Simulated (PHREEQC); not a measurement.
Part of a PHREEQC output (ion-association model, wateq4f.dat) (species under 1e-09 mol/kgw left out):

```
Initial solution 1.

-----------------------------Solution composition------------------------------

	Elements           Molality       Moles

	Cl                2.300e-03   2.300e-03
	Fe(3)             1.640e-03   1.640e-03
	S(6)              1.325e-01   1.325e-01
	Zn                1.300e-01   1.300e-01

----------------------------Description of solution----------------------------

                                       pH  =   3.060      Charge balance
                                       pe  =   4.000
                        Activity of water  =   0.997
                 Ionic strength (mol/kgw)  =   2.519e-01
                       Mass of water (kg)  =   1.000e+00
                 Total alkalinity (eq/kg)  =  -5.580e-03
                       Temperature (°C)  =  25.00
                  Electrical balance (eq)  =   7.786e-13
 Percent error, 100*(Cat-|An|)/(Cat+|An|)  =   0.00
                               Iterations  =  11
                                  Total H  = 1.110152e+02
                                  Total O  = 5.603628e+01

----------------------------Distribution of species----------------------------

                                               Log       Log       Log    mole V
   Species          Molality    Activity  Molality  Activity     Gamma  cm³/mol

   H+              1.104e-03   8.709e-04    -2.957    -3.060    -0.103      0.00
   H2O             5.551e+01   9.969e-01     1.744    -0.001     0.000     18.07
Cl            2.300e-03
   Cl-             2.188e-03   1.519e-03    -2.660    -2.819    -0.159     (0)
   ZnCl+           1.110e-04   7.784e-05    -3.955    -4.109    -0.154     (0)
   FeCl+2          1.016e-06   2.790e-07    -5.993    -6.554    -0.561     (0)
   ZnCl2           1.168e-07   1.238e-07    -6.933    -6.907     0.025     (0)
   FeCl2+          2.564e-09   1.892e-09    -8.591    -8.723    -0.132     (0)
   ZnOHCl          1.034e-09   1.096e-09    -8.985    -8.960     0.025     (0)
Fe(3)         1.640e-03
   FeSO4+          1.098e-03   7.950e-04    -2.959    -3.100    -0.140     (0)
   Fe(SO4)2-       2.809e-04   2.073e-04    -3.551    -3.683    -0.132     (0)
   FeOH+2          1.637e-04   4.496e-05    -3.786    -4.347    -0.561     (0)
   Fe+3            5.148e-05   6.083e-06    -4.288    -5.216    -0.928     (0)
   Fe(OH)2+        2.328e-05   1.704e-05    -4.633    -4.768    -0.135     (0)
   Fe2(OH)2+4      7.015e-06   5.441e-08    -5.154    -7.264    -2.110     (0)
   FeHSO4+2        6.247e-06   1.854e-06    -5.204    -5.732    -0.528     (0)
   FeCl+2          1.016e-06   2.790e-07    -5.993    -6.554    -0.561     (0)
   Fe3(OH)4+5      3.843e-07   1.937e-10    -6.415    -9.713    -3.297     (0)
   FeCl2+          2.564e-09   1.892e-09    -8.591    -8.723    -0.132     (0)
   Fe(OH)3         2.372e-09   2.513e-09    -8.625    -8.600     0.025     (0)
S(6)          1.325e-01
   ZnSO4           5.021e-02   5.321e-02    -1.299    -1.274     0.025     (0)
   SO4-2           4.442e-02   1.192e-02    -1.352    -1.924    -0.571     (0)
   Zn(SO4)2-2      1.737e-02   5.155e-03    -1.760    -2.288    -0.528     (0)
   HSO4-           1.416e-03   1.009e-03    -2.849    -2.996    -0.147     (0)
   FeSO4+          1.098e-03   7.950e-04    -2.959    -3.100    -0.140     (0)
   Fe(SO4)2-       2.809e-04   2.073e-04    -3.551    -3.683    -0.132     (0)
   FeHSO4+2        6.247e-06   1.854e-06    -5.204    -5.732    -0.528     (0)
Zn            1.300e-01
   Zn+2            6.230e-02   1.904e-02    -1.205    -1.720    -0.515     (0)
   ZnSO4           5.021e-02   5.321e-02    -1.299    -1.274     0.025     (0)
   Zn(SO4)2-2      1.737e-02   5.155e-03    -1.760    -2.288    -0.528     (0)
   ZnCl+           1.110e-04   7.784e-05    -3.955    -4.109    -0.154     (0)
   ZnCl2           1.168e-07   1.238e-07    -6.933    -6.907     0.025     (0)
   ZnOH+           3.239e-08   2.390e-08    -7.490    -7.622    -0.132     (0)
   ZnOHCl          1.034e-09   1.096e-09    -8.985    -8.960     0.025     (0)

------------------------------Saturation indices-------------------------------

  Phase               SI** log IAP   log K(298 K,   1 atm)

  Bianchite        -1.89     -3.65   -1.76  ZnSO4:6H2O
  Fe(OH)2.7Cl.3     5.24      2.20   -3.04  Fe(OH)2.7Cl0.3
  Fe(OH)3(a)       -0.93      3.96    4.89  Fe(OH)3
  Goethite          4.96      3.96   -1.00  FeOOH
  Goslarite        -1.69     -3.65   -1.96  ZnSO4:7H2O
  H2(g)           -14.12    -17.27   -3.15  H2
  H2O(g)           -1.51     -0.00    1.51  H2O
  Hematite         11.93      7.92   -4.01  Fe2O3
  JarositeH         1.19     -4.20   -5.39  (H3O)Fe3(SO4)2(OH)6
  Maghemite         1.54      7.92    6.39  Fe2O3
  O2(g)           -54.95    -57.84   -2.89  O2
  Zincite(c)       -6.74      4.40   11.14  ZnO
  Zincosite        -6.65     -3.64    3.01  ZnSO4
  Zn(OH)2-a        -8.05      4.40   12.45  Zn(OH)2
  Zn(OH)2-b        -7.35      4.40   11.75  Zn(OH)2
  Zn(OH)2-c        -7.80      4.40   12.20  Zn(OH)2
  Zn(OH)2-e        -7.10      4.40   11.50  Zn(OH)2
  Zn(OH)2-g        -7.31      4.40   11.71  Zn(OH)2
  Zn2(OH)2SO4      -6.75      0.75    7.50  Zn2(OH)2SO4
  Zn2(OH)3Cl      -12.28      2.92   15.20  Zn2(OH)3Cl
  Zn3O(SO4)2      -21.91     -2.89   19.02  ZnO:2ZnSO4
  Zn4(OH)6SO4     -18.85      9.55   28.40  Zn4(OH)6SO4
  Zn5(OH)8Cl2     -28.27     10.23   38.50  Zn5(OH)8Cl2
  ZnCl2           -14.39     -7.36    7.03  ZnCl2
  ZnMetal         -35.48     -9.72   25.76  Zn
  ZnO(a)           -6.91      4.40   11.31  ZnO
  ZnSO4:H2O        -3.08     -3.65   -0.57  ZnSO4:H2O

**For a gas, SI = log10(fugacity). Fugacity = pressure * phi / 1 atm.
  For ideal gases, phi = 1.
```

### Question
What share of the Cl does its main species hold, and what mean charge does dissolved Cl carry?

### Answer
Cl- holds 95 % of the Cl; over all its species the charge per Cl is -0.90.

Precipitation was switched off in this run. Examples of supersaturated solids here: Hematite (slow to form), Goethite (slow to form). Others may be too. Complexes and solids missing from the database can't appear. Rows of some solids may be left out of the saturation table. The pe isn't typed and stays at its default of 4, so the indices of metals, sulfur and redox gases mean little.
